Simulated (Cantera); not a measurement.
What does this Cantera script print?

```python
import numpy as np
import cantera as ct

gas_names = """
    C CN CO CO2 C2 CCN CNC C2N2 C2O C3 C3O2 C4 C4N2 C5 N NCO NO NO2 NO3 N2 N2O O O2 O3 Si SiC SiC2 SiN
    SiO SiO2 Si2 Si2C Si2N Si3
""".split()
cond_names = """
    C(gr) Si(cr) Si(L) SiC(b) SiO2(Lqz) SiO2(hqz) SiO2(L) Si2N2O(s) Si3N4(a)
""".split()


# ... load() reads the species with a 1 bar reference pressure and builds the phases ...
atoms = {
    'SiC': {'Si': 1, 'C': 1},
    'CO2': {'C': 1, 'O': 2},
    'N2': {'N': 2},
}
top_T = {'C(gr)': 4500, 'SiC(b)': 3050, 'Si2N2O(s)': 2100, 'Si3N4(a)': 2400}  # K; cautious upper limits of use, not melting points


# ... equilibrate(T, P, feed) seeds the gas with the atoms and calls Mixture.equilibrate('TP', solver="vcs", rtol=1e-11, max_steps=5000) ...
results = []
feed = {'SiC': 1, 'CO2': 0.58, 'N2': 5.4}  # mol
P = 1.7  # Pa
for T in [1100, 1175, 1250, 1325, 1400, 1475, 1550, 1625, 1700, 1775, 1850, 1925, 2000, 2075]:
    mix = equilibrate(T, P, feed)
    results.append((T, P, feed, dict(zip(mix.species_names, mix.species_moles))))
    x = sorted(zip(gas.X, gas.species_names), reverse=True)
    print(f"T = {T:g} K  P = {P:g} Pa  gas = {mix.phase_moles(0):.4g} mol")
    print("   x: " + "  ".join(f"{s} {v:.3e}" for v, s in x if v > 1e-05))
    print("   condensed (mol): " + ("  ".join(f"{mix.phase(i).name} {mix.phase_moles(i):.4g}"
          for i in range(1, mix.n_phases) if mix.phase_moles(i) > 1e-12) or "none"))
```

It prints:

```
T = 1100 K  P = 1.7 Pa  gas = 5.56 mol
   x: N2 8.813e-01  CO 1.187e-01
   condensed (mol): C(gr) 0.92  Si2N2O(s) 0.5
T = 1175 K  P = 1.7 Pa  gas = 5.56 mol
   x: N2 8.813e-01  CO 1.187e-01
   condensed (mol): C(gr) 0.92  Si2N2O(s) 0.5
T = 1250 K  P = 1.7 Pa  gas = 6.174 mol
   x: N2 8.434e-01  CO 1.565e-01  SiO 1.142e-04
   condensed (mol): SiC(b) 0.6136  Si2N2O(s) 0.1929
T = 1325 K  P = 1.7 Pa  gas = 6.19 mol
   x: N2 8.425e-01  CO 1.555e-01  SiO 2.043e-03
   condensed (mol): SiC(b) 0.6175  Si2N2O(s) 0.1849
T = 1400 K  P = 1.7 Pa  gas = 6.397 mol
   x: N2 8.314e-01  CO 1.424e-01  SiO 2.617e-02
   condensed (mol): SiC(b) 0.6691  Si2N2O(s) 0.08174
T = 1475 K  P = 1.7 Pa  gas = 6.56 mol
   x: N2 8.231e-01  CO 1.326e-01  SiO 4.419e-02  Si 3.070e-05
   condensed (mol): SiC(b) 0.7099
T = 1550 K  P = 1.7 Pa  gas = 6.561 mol
   x: N2 8.230e-01  CO 1.327e-01  SiO 4.410e-02  Si 2.024e-04
   condensed (mol): SiC(b) 0.7093
T = 1625 K  P = 1.7 Pa  gas = 6.567 mol
   x: N2 8.222e-01  CO 1.330e-01  SiO 4.360e-02  Si 1.114e-03
   condensed (mol): SiC(b) 0.7063
T = 1700 K  P = 1.7 Pa  gas = 6.594 mol
   x: N2 8.189e-01  CO 1.345e-01  SiO 4.139e-02  Si 5.133e-03  Si2C 3.097e-05  SiN 1.160e-05
   condensed (mol): SiC(b) 0.6927
T = 1775 K  P = 1.7 Pa  gas = 6.688 mol
   x: N2 8.074e-01  CO 1.397e-01  SiO 3.376e-02  Si 1.895e-02  Si2C 1.758e-04  SiN 3.350e-05  Si2 1.556e-05
   condensed (mol): SiC(b) 0.6446
T = 1850 K  P = 1.7 Pa  gas = 6.9 mol
   x: N2 7.825e-01  CO 1.507e-01  Si 4.849e-02  SiO 1.739e-02  Si2C 6.666e-04  SiN 6.784e-05  SiC2 5.200e-05  Si2 4.337e-05  Si2N 1.321e-05
   condensed (mol): SiC(b) 0.5346
T = 1925 K  P = 1.7 Pa  gas = 7.096 mol
   x: N2 7.609e-01  CO 1.597e-01  Si 7.329e-02  SiO 3.767e-03  Si2C 1.444e-03  SiC2 6.944e-04  SiN 8.266e-05  Si2 4.506e-05  CN 2.479e-05
   condensed (mol): SiC(b) 0.4264
T = 2000 K  P = 1.7 Pa  gas = 7.529 mol
   x: N2 7.171e-01  CO 1.528e-01  Si 1.207e-01  SiC2 4.996e-03  Si2C 2.842e-03  SiO 1.223e-03  CN 1.160e-04  SiN 1.097e-04  Si2 5.894e-05
   condensed (mol): C(gr) 0.3316
T = 2075 K  P = 1.7 Pa  gas = 7.547 mol
   x: N2 7.153e-01  CO 1.532e-01  Si 1.222e-01  SiC2 7.080e-03  Si2C 1.293e-03  SiO 4.801e-04  CN 2.974e-04  SiN 9.336e-05  Si2 3.073e-05
   condensed (mol): C(gr) 0.3044
```

Cantera equilibrium calculation (NASA polynomials, part measured and part estimated; ideal gas, pure solids and liquids). N2 is the only nitrogen source here; it is nearly inert below about 1500 K, so the nitride shown seldom forms there in practice. Mutual solubility and eutectic melting of coexisting phases are not modelled. The tables' values for SiN are old estimates; treat these amounts as uncertain.
